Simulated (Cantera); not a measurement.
Feed: 1 mol C2H6, 0.17 mol O2, 4.5 mol N2, equilibrated at 1.00 Torr.

Equilibrium computed with Cantera from the NASA thermochemical tables; the gas is ideal and each condensed phase is pure. Candidate condensed phases: C, C6H6, C7H8, C8H18, H2O; 136 gas species. Kinetics and transport are ignored.

Task: At 1527 °C, list the 5 most abundant gas species with their mole fractions, and the condensed phases.

Result: N2 0.571, H2 0.377, CO 0.0432, H 0.00602, HCN 0.00285. Condensed: C(graphite).
